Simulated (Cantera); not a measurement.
Cantera with NASA thermochemical tables; ideal gases at 1 bar, condensed phases pure. Values are per mole of reaction as written; species without (g) are pure solids or liquids, kept so even where they would boil at 1 bar.

**Question.** Between 300 and 573 K, where is each reaction favourable under standard conditions?
- 3 F₂(g) + CaS → SF₆(g) + Ca
- CaS → S + Ca(g)

**Answer.** 
- 3 F₂(g) + CaS → SF₆(g) + Ca: ΔG° is -648 kJ at 300 K and -557 kJ at 573 K; it stays negative (K > 1). ΔH° is -748 kJ and ΔS° -333 J/K at 573 K.
- CaS → S + Ca(g): ΔG° is 612 kJ at 300 K and 575 kJ at 573 K; it stays positive (K < 1). ΔH° is 655 kJ and ΔS° 139 J/K at 573 K.
